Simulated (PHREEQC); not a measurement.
Synthetic water in mg/kgw, 25 °C, pH 1.87:

```
constituent  mg/kgw
-----------  ------
Na             2950
K               142
Ca             20.3
Mg             70.4
Cl             1990
S(6) as SO4    5520
Mn(2)            57
Sr             31.6
```

Cl is adjusted to close the charge balance.
Valence states are taken as typed.

The numbers come from PHREEQC with the Pitzer model, pitzer.dat.

No solid was allowed to form.

### Question
Predict the ionic strength.

### Answer
ionic strength 0.206 mol/kgw.

### Question
In which forms is S present?

### Answer
SO4-2 72 %, HSO4- 28 % of the S.

Saturation is exceeded, for instance for Celestite; the values hold only as long as no solid forms. Complexes and solids missing from the database can't appear.
